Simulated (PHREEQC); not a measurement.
Part of a PHREEQC output (ion-association model, wateq4f.dat) (species under 1e-09 mol/kgw left out):

```
Initial solution 1.

-----------------------------Solution composition------------------------------

	Elements           Molality       Moles

	Ag                4.800e-04   4.800e-04
	Cu(2)             4.800e-03   4.800e-03
	N(5)              5.560e-02   5.560e-02
	Na                4.600e-02   4.600e-02
	S(6)              2.400e-04   2.400e-04

----------------------------Description of solution----------------------------

                                       pH  =   4.754      Charge balance
                                       pe  =   4.000
                        Activity of water  =   0.998
                 Ionic strength (mol/kgw)  =   6.091e-02
                       Mass of water (kg)  =   1.000e+00
                 Total alkalinity (eq/kg)  =   8.432e-14
                       Temperature (°C)  =  45.00
                  Electrical balance (eq)  =   1.597e-13
 Percent error, 100*(Cat-|An|)/(Cat+|An|)  =   0.00
                               Iterations  =   7
                                  Total H  = 1.110125e+02
                                  Total O  = 5.567400e+01

----------------------------Distribution of species----------------------------

                                               Log       Log       Log    mole V
   Species          Molality    Activity  Molality  Activity     Gamma  cm³/mol

   H+              2.095e-05   1.762e-05    -4.679    -4.754    -0.075      0.00
   OH-             2.812e-09   2.226e-09    -8.551    -8.652    -0.102     (0)
   H2O             5.551e+01   9.982e-01     1.744    -0.001     0.000     18.19
Ag            4.800e-04
   Ag+             4.708e-04   3.782e-04    -3.327    -3.422    -0.095     (0)
   AgNO3           8.353e-06   8.471e-06    -5.078    -5.072     0.006     (0)
   AgSO4-          8.277e-07   6.649e-07    -6.082    -6.177    -0.095     (0)
Cu(2)         4.800e-03
   Cu+2            4.742e-03   2.116e-03    -2.324    -2.674    -0.350     (0)
   CuSO4           3.733e-05   3.786e-05    -4.428    -4.422     0.006     (0)
   Cu2(OH)2+2      9.712e-06   4.045e-06    -5.013    -5.393    -0.380     (0)
   CuOH+           1.504e-06   1.199e-06    -5.823    -5.921    -0.098     (0)
   Cu(OH)2         1.400e-07   1.419e-07    -6.854    -6.848     0.006     (0)
N(5)          5.560e-02
   NO3-            5.559e-02   4.367e-02    -1.255    -1.360    -0.105     (0)
   AgNO3           8.353e-06   8.471e-06    -5.078    -5.072     0.006     (0)
Na            4.600e-02
   Na+             4.598e-02   3.705e-02    -1.337    -1.431    -0.094     (0)
   NaSO4-          1.983e-05   1.610e-05    -4.703    -4.793    -0.091     (0)
S(6)          2.400e-04
   SO4-2           1.818e-04   7.698e-05    -3.741    -4.114    -0.373     (0)
   CuSO4           3.733e-05   3.786e-05    -4.428    -4.422     0.006     (0)
   NaSO4-          1.983e-05   1.610e-05    -4.703    -4.793    -0.091     (0)
   AgSO4-          8.277e-07   6.649e-07    -6.082    -6.177    -0.095     (0)
   HSO4-           2.625e-07   2.107e-07    -6.581    -6.676    -0.095     (0)

------------------------------Saturation indices-------------------------------

  Phase               SI** log IAP   log K(318 K,   1 atm)

  Ag2O             -9.44      2.66   12.10  Ag2O
  AgMetal           4.93     -7.42  -12.35  Ag
  Antlerite        -1.41      6.88    8.29  Cu3(OH)4SO4
  Brochantite      -1.63     13.71   15.34  Cu4(OH)6SO4
  Chalcanthite     -4.22     -6.79   -2.57  CuSO4:5H2O
  Cu(OH)2          -1.11      6.83    7.94  Cu(OH)2
  Cu2(OH)3NO3      -0.89      7.55    8.44  Cu2(OH)3NO3
  CuOCuSO4         -9.85      0.04    9.89  CuO:CuSO4
  CuSO4            -8.96     -6.79    2.17  CuSO4
  H2(g)           -17.51    -20.74   -3.23  H2
  H2O(g)           -1.03     -0.00    1.03  H2O
  Langite          -1.26     13.71   14.96  Cu4(OH)6SO4:H2O
  Mirabilite       -6.74     -6.98   -0.24  Na2SO4:10H2O
  O2(g)           -41.85    -44.85   -3.01  O2
  Tenorite         -0.08      6.83    6.92  CuO
  Thenardite       -6.77     -6.98   -0.21  Na2SO4

**For a gas, SI = log10(fugacity). Fugacity = pressure * phi / 1 atm.
  For ideal gases, phi = 1.
```

Task: What share of the S does its main species hold, and what mean charge does dissolved S carry?

Result: SO4-2 holds 76 % of the S; over all its species the charge per S is -1.60.

Precipitation was switched off in this run. Species that the database lacks are ignored. At this temperature some constants are extrapolated from 25 °C, and those without enthalpy data are left unchanged. Rows of some solids may be left out of the saturation table. The pe isn't typed and stays at its default of 4, so the indices of metals, sulfur and redox gases mean little. Solids whose constants lack an enthalpy keep their 25 °C log K in the table.
